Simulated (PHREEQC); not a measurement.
Part of a PHREEQC output (ion-association model, phreeqc.dat) (species under 1e-09 mol/kgw left out):

```
Initial solution 1.

-----------------------------Solution composition------------------------------

	Elements           Molality       Moles

	B                 6.800e-03   6.800e-03
	Cl                1.800e-03   1.800e-03
	Li                1.800e-03   1.800e-03
	Na                1.640e-01   1.640e-01
	S(6)              8.200e-02   8.200e-02

----------------------------Description of solution----------------------------

                                       pH  =   5.915      Charge balance
                                       pe  =   4.000
    Specific Conductance (µS/cm,  25°C)  = 12892
                        Density (g/cm³)  =   1.00764
                               Volume (L)  =   1.00447
                        Activity of water  =   0.996
                 Ionic strength (mol/kgw)  =   2.188e-01
                       Mass of water (kg)  =   1.000e+00
                 Total alkalinity (eq/kg)  =   2.124e-16
                       Temperature (°C)  =  25.00
                  Electrical balance (eq)  =  -9.603e-15
 Percent error, 100*(Cat-|An|)/(Cat+|An|)  =  -0.00
                               Iterations  =   5
                                  Total H  = 1.110328e+02
                                  Total O  = 5.585462e+01

----------------------------Distribution of species----------------------------

                                               Log       Log       Log    mole V
   Species          Molality    Activity  Molality  Activity     Gamma  cm³/mol

   H+              1.530e-06   1.215e-06    -5.815    -5.915    -0.100      0.00
   OH-             1.185e-08   8.294e-09    -7.926    -8.081    -0.155     -3.46
   H2O             5.551e+01   9.959e-01     1.744    -0.002     0.000     18.07
B             6.800e-03
   H3BO3           6.795e-03   7.147e-03    -2.168    -2.146     0.022     39.23
   H2BO3-          4.555e-06   3.384e-06    -5.342    -5.471    -0.129     (0)
Cl            1.800e-03
   Cl-             1.800e-03   1.276e-03    -2.745    -2.894    -0.149     18.48
Li            1.800e-03
   Li+             1.658e-03   1.246e-03    -2.780    -2.904    -0.124     -1.01
   LiSO4-          1.417e-04   1.038e-04    -3.849    -3.984    -0.135     (0)
Na            1.640e-01
   Na+             1.496e-01   1.113e-01    -0.825    -0.954    -0.129     -0.91
   NaSO4-          1.437e-02   1.064e-02    -1.842    -1.973    -0.130     17.75
S(6)          8.200e-02
   SO4-2           6.748e-02   1.909e-02    -1.171    -1.719    -0.548     16.16
   NaSO4-          1.437e-02   1.064e-02    -1.842    -1.973    -0.130     17.75
   LiSO4-          1.417e-04   1.038e-04    -3.849    -3.984    -0.135     (0)
   HSO4-           3.036e-06   2.256e-06    -5.518    -5.647    -0.129     40.67

------------------------------Saturation indices-------------------------------

  Phase               SI** log IAP   log K(298 K,   1 atm)

  H2(g)           -19.88    -22.98   -3.10  H2
  H2O(g)           -1.50     -0.00    1.50  H2O
  Halite           -5.42     -3.85    1.57  NaCl
  O2(g)           -43.53    -46.42   -2.89  O2

**For a gas, SI = log10(fugacity). Fugacity = pressure * phi / 1 atm.
  For ideal gases, phi = 1.
```

### Question
What share of the Na does its main species hold, and what mean charge does dissolved Na carry?

### Answer
Na+ holds 91 % of the Na; over all its species the charge per Na is 0.82.

This is a speciation only: nothing precipitates in the calculation. Rows of some solids may be left out of the saturation table. The pe isn't typed and stays at its default of 4, so the indices of metals, sulfur and redox gases mean little.
